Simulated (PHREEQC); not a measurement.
## Leach liquor

Make-up at 20 °C: 0.0025 mol H2SO4, 0.00026 mol MnSO4 and 8.9e-05 mol Fe2(SO4)3 per kg of water. Closed to the air; pH follows from the charge balance.

Computed with PHREEQC (ion-association model, phreeqc.dat).

Q: Give the saturation index SI = log(IAP/K) of Fe(OH)3(a) (Fe(OH)3), Hematite (Fe2O3), Goethite (FeOOH), before anything precipitates. Which could form?

A: Fe(OH)3(a) -2.80; Hematite +7.81; Goethite +2.91. Supersaturated: Hematite, Goethite. (pH 2.39.)

A positive SI says that a solid can form, not how fast.
